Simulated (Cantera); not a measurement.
What does this Cantera script print?

```python
import numpy as np
import cantera as ct

gas = ct.Solution("gri30.yaml")
gas.TPX = 1323, 130000, {'C2H4': 1, 'O2': 3.66, 'N2': 13.8}
reactor = ct.IdealGasReactor(gas, energy="on", clone=False)
net = ct.ReactorNet([reactor])
net.rtol, net.atol = 1e-08, 1e-16
show = ['C2H4', 'O2', 'NO2', 'NO', 'C2H2', 'CO2', 'H2']
times = np.geomspace(6e-06, 0.1, 10)

steps = ct.SolutionArray(gas, extra=["t"])
rows = []
print(f"{'t/s':>10s}{'T/K':>9s}{'P/Pa':>11s}" + "".join(f"{s:>11s}" for s in show))
for t in times:
    while net.time < t:
        t_next = net.step()
        steps.append(gas.state, t=t_next)
    rows.append([np.interp(t, steps.t, y) for y in (steps.T, steps.P, *steps(*show).X.T)])
    print(f"{t:10.3e}{rows[-1][0]:9.1f}{rows[-1][1]:11.4g}" + "".join(f"{x:11.3e}" for x in rows[-1][2:]))
rate = np.gradient(steps.T, steps.t)
print("integrator steps:", len(steps.t))
if steps.T.max() > steps.T[0] + 200:
    print(f"time of steepest temperature rise: {steps.t[rate.argmax()]:.4e} s")
gas.TPX = 1323, 130000, {'C2H4': 1, 'O2': 3.66, 'N2': 13.8}
gas.equilibrate("UV")
print(f"equilibrium (UV): T = {gas.T:.1f} K  " + "  ".join(f"{s} {gas[s].X[0]:.3e}" for s in show))
```

It prints:

```
       t/s      T/K       P/Pa       C2H4         O2        NO2         NO       C2H2        CO2         H2
 6.000e-06   1323.0    1.3e+05  5.417e-02  1.983e-01  5.508e-27  4.756e-20  1.093e-07  1.951e-15  1.095e-07
 1.767e-05   1323.0    1.3e+05  5.417e-02  1.983e-01  1.660e-24  1.534e-18  3.226e-07  1.406e-13  3.277e-07
 5.204e-05   1323.4    1.3e+05  5.408e-02  1.982e-01  6.990e-17  3.653e-14  3.474e-06  5.029e-08  1.976e-05
 1.533e-04   2896.1  2.961e+05  1.481e-23  4.789e-02  1.394e-06  2.760e-03  3.469e-18  6.362e-02  7.366e-03
 4.514e-04   2893.6  2.954e+05  1.560e-23  4.386e-02  5.738e-06  1.171e-02  3.588e-18  6.430e-02  7.299e-03
 1.329e-03   2886.4  2.945e+05  1.588e-23  4.151e-02  8.224e-06  1.717e-02  3.559e-18  6.439e-02  7.331e-03
 3.915e-03   2885.9  2.945e+05  1.589e-23  4.137e-02  8.364e-06  1.749e-02  3.557e-18  6.439e-02  7.333e-03
 1.153e-02   2885.9  2.945e+05  1.589e-23  4.137e-02  8.364e-06  1.749e-02  3.557e-18  6.439e-02  7.333e-03
 3.396e-02   2885.9  2.945e+05  1.589e-23  4.137e-02  8.364e-06  1.749e-02  3.557e-18  6.439e-02  7.333e-03
 1.000e-01   2885.9  2.945e+05  1.589e-23  4.137e-02  8.364e-06  1.749e-02  3.557e-18  6.439e-02  7.333e-03
integrator steps: 1711
time of steepest temperature rise: 7.4509e-05 s
equilibrium (UV): T = 2885.9 K  C2H4 1.809e-23  O2 4.137e-02  NO2 8.364e-06  NO 1.749e-02  C2H2 3.770e-18  CO2 6.439e-02  H2 7.333e-03
```

Cantera simulation using GRI-Mech 3.0 (53 species, 325 reactions); the numbers are that mechanism's predictions, not measurements. GRI-Mech 3.0 was tuned for natural gas; its chemistry of ethylene as a main component is partial and can be far from experiment.
